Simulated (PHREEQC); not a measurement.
Make-up at 25 °C: 0.0024 mol/kgw HF and 0.0026 mol/kgw (CH3)4NF. It is in equilibrium with CO2 at log p = -3.4 (atm). Otherwise closed; pH follows from the charge balance.

Equilibrium calculation in PHREEQC: ion-association model, phreeqc.dat.

Each row changes one thing in this solution. This is a speciation only: nothing precipitates in the calculation.

| case | pH | ionic strength (mol/kgw) | F- (mol/kgw) | HF (mol/kgw) | HF2- (mol/kgw) | HCO3- (mol/kgw) |
|---|---|---|---|---|---|---|
| as made | 3.35 | 0.00307 | 0.00305 | 0.00191 | 2.23e-5 | 1.44e-8 |
| (CH3)4NF from 0.0026 to 0.00234 mol/kgw | 3.33 | 0.00284 | 0.00282 | 0.00188 | 2.03e-5 | 1.35e-8 |
| 0.0042 mol/kgw H3PO4 added | 2.71 | 0.00468 | 0.00134 | 0.00362 | 1.86e-5 | 3.33e-9 |
| diluted 5-fold with water | 3.65 | 0.000753 | 0.000752 | 0.000247 | 7.12e-7 | 2.75e-8 |
| HF from 0.0024 to 0.024 mol/kgw | 2.55 | 0.00565 | 0.00524 | 0.0205 | 0.000413 | 2.29e-9 |
| temperature from 25 to 45 °C | 3.47 | 0.00296 | 0.00293 | 0.00202 | 2.53e-5 | 1.38e-8 |
| (CH3)4NF from 0.0026 to 0.00286 mol/kgw | 3.38 | 0.00330 | 0.00328 | 0.00193 | 2.43e-5 | 1.53e-8 |

(CH3)4N+ isn't in the database: it is added as a free cation with an ion size of 4 Å. Away from 25 °C the constants follow the database's enthalpies or fits; those with neither stay at their 25 °C values.
